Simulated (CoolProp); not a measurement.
CF3OCH3 (HFE-143m) at 285.73 K and 7.2 MPa is throttled through a valve to 3.17 MPa with no heat exchange. Each further row changes one setting.

The numbers come from the reference Helmholtz-energy equation of state, Akasaka 2012 in CoolProp.

```json
[
 {"case": "as stated", "temperature change (K)": "[?]", "final density (kg/m³)": "[?]"},
 {"case": "outlet pressure 0.951 MPa", "temperature change (K)": "+1.0", "final density (kg/m³)": "[?]"},
 {"case": "outlet pressure 4.12 MPa", "temperature change (K)": "[?]", "final density (kg/m³)": "1150"}
]
```

Question: Fill in the missing entries.

Answer: 
- as stated, temperature change (K): +0.7
- as stated, final density (kg/m³): 1140
- outlet pressure 0.951 MPa, final density (kg/m³): 1130
- outlet pressure 4.12 MPa, temperature change (K): +0.6
